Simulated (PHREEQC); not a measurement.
Part of a PHREEQC output (ion-association model, wateq4f.dat) (species under 1e-09 mol/kgw left out):

```
Initial solution 1.

-----------------------------Solution composition------------------------------

	Elements           Molality       Moles

	Al                1.400e-04   1.400e-04
	C(4)              1.221e-05   1.221e-05  Equilibrium with CO2(g)
	Cl                3.020e-03   3.020e-03
	K                 2.600e-03   2.600e-03
	S(6)              3.700e-02   3.700e-02

----------------------------Description of solution----------------------------

                                       pH  =   1.378      Charge balance
                                       pe  =   4.000
                        Activity of water  =   0.998
                 Ionic strength (mol/kgw)  =   6.486e-02
                       Mass of water (kg)  =   1.000e+00
                 Total alkalinity (eq/kg)  =  -7.400e-02
                       Total CO2 (mol/kg)  =   1.221e-05
                       Temperature (°C)  =  20.00
                  Electrical balance (eq)  =   6.346e-15
 Percent error, 100*(Cat-|An|)/(Cat+|An|)  =   0.00
                               Iterations  =  13
                                  Total H  = 1.110864e+02
                                  Total O  = 5.565424e+01

----------------------------Distribution of species----------------------------

                                               Log       Log       Log    mole V
   Species          Molality    Activity  Molality  Activity     Gamma  cm³/mol

   H+              4.966e-02   4.192e-02    -1.304    -1.378    -0.074      0.00
   H2O             5.551e+01   9.984e-01     1.744    -0.001     0.000     18.05
Al            1.400e-04
   AlSO4+          9.960e-05   8.028e-05    -4.002    -4.095    -0.094     (0)
   Al+3            2.325e-05   5.063e-06    -4.634    -5.296    -0.662     (0)
   Al(SO4)2-       1.648e-05   1.328e-05    -4.783    -4.877    -0.094     (0)
   AlHSO4+2        6.735e-07   2.865e-07    -6.172    -6.543    -0.371     (0)
   AlOH+2          1.953e-09   8.622e-10    -8.709    -9.064    -0.355     (0)
C(4)          1.221e-05
   CO2             1.221e-05   1.239e-05    -4.913    -4.907     0.006     (0)
Cl            3.020e-03
   Cl-             3.020e-03   2.406e-03    -2.520    -2.619    -0.099     (0)
K             2.600e-03
   K+              2.515e-03   2.004e-03    -2.599    -2.698    -0.099     (0)
   KSO4-           8.466e-05   6.901e-05    -4.072    -4.161    -0.089     (0)
S(6)          3.700e-02
   HSO4-           2.434e-02   1.962e-02    -1.614    -1.707    -0.094     (0)
   SO4-2           1.244e-02   5.356e-03    -1.905    -2.271    -0.366     (0)
   AlSO4+          9.960e-05   8.028e-05    -4.002    -4.095    -0.094     (0)
   KSO4-           8.466e-05   6.901e-05    -4.072    -4.161    -0.089     (0)
   Al(SO4)2-       1.648e-05   1.328e-05    -4.783    -4.877    -0.094     (0)
   AlHSO4+2        6.735e-07   2.865e-07    -6.172    -6.543    -0.371     (0)

------------------------------Saturation indices-------------------------------

  Phase               SI** log IAP   log K(293 K,   1 atm)

  Al(OH)3(a)      -12.30     -1.16   11.13  Al(OH)3
  AlumK            -7.28    -12.54   -5.26  KAl(SO4)2:12H2O
  Alunite         -14.09    -14.87   -0.77  KAl3(SO4)2(OH)6
  Basaluminite    -32.38     -9.68   22.70  Al4(OH)10SO4
  Boehmite        -10.10     -1.16    8.94  AlOOH
  CO2(g)           -3.50     -4.91   -1.41  CO2
  Diaspore         -8.35     -1.16    7.19  AlOOH
  Gibbsite         -9.56     -1.16    8.40  Al(OH)3
  H2(g)           -10.76    -13.88   -3.13  H2
  H2O(g)           -1.64     -0.00    1.64  H2O
  Jurbanite        -2.96     -6.19   -3.23  AlOHSO4
  O2(g)           -63.40    -66.26   -2.85  O2

**For a gas, SI = log10(fugacity). Fugacity = pressure * phi / 1 atm.
  For ideal gases, phi = 1.
```

### Question
What share of the K does its main species hold, and what mean charge does dissolved K carry?

### Answer
K+ holds 97 % of the K; over all its species the charge per K is 0.93.

This is a speciation only: nothing precipitates in the calculation. Complexes and solids missing from the database can't appear. Rows of some solids may be left out of the saturation table. The pe isn't typed and stays at its default of 4, so the indices of metals, sulfur and redox gases mean little.
